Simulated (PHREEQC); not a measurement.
0.025 g of hydrous ferric oxide (600 m²/g; 0.2 weak and 0.005 strong sites per Fe, Dzombak-Morel constants, diffuse double layer) in 1 kg of water with 0.1 mol/kgw of an inert sodium salt and 1.4e-05 mol/kgw Na2SO4, at 25 °C; the pH is set by adding NaOH or the inert anion's acid. O2 is buffered at 0.21 atm. The system is closed to CO2. No solid was allowed to form.

Base run: PHREEQC, ion-association model, wateq4f.dat. Each further column changes one thing. The table gives surface charge σ (C/m²).

| pH | base | background salt from 0.1 to 0.01 mol/kgw | oxide from 0.025 to 0.12 g/kgw | 6.2e-06 mol/kgw CdCl2 added |
|---|---|---|---|---|
| 4 | 0.235 | 0.122 | 0.291 | 0.235 |
| 4.38 | 0.218 | 0.099 | (withheld) | 0.218 |
| 5.12 | 0.169 | 0.065 | 0.185 | 0.169 |
| 5.5 | 0.141 | (withheld) | (withheld) | 0.141 |
| 5.88 | 0.114 | 0.042 | 0.116 | 0.114 |
| 6.62 | 0.065 | 0.025 | 0.065 | 0.066 |
| 7 | 0.045 | 0.017 | 0.045 | 0.046 |
| 7.38 | 0.027 | 0.010 | 0.027 | 0.030 |
| 8.12 | 0.000 | 0.000 | 0.000 | 0.005 |
| 8.5 | -0.014 | -0.005 | -0.014 | -0.007 |
| 8.88 | -0.029 | -0.011 | -0.029 | -0.020 |
| 9.62 | -0.067 | -0.027 | -0.067 | (withheld) |
| 10 | -0.094 | -0.040 | -0.094 | -0.077 |

**Question.** Some entries are withheld; supply them.

**Answer.** 
- 4.38, oxide from 0.025 to 0.12 g/kgw: 0.260
- 5.5, background salt from 0.1 to 0.01 mol/kgw: 0.053
- 5.5, oxide from 0.025 to 0.12 g/kgw: 0.148
- 9.62, 6.2e-06 mol/kgw CdCl2 added: -0.054
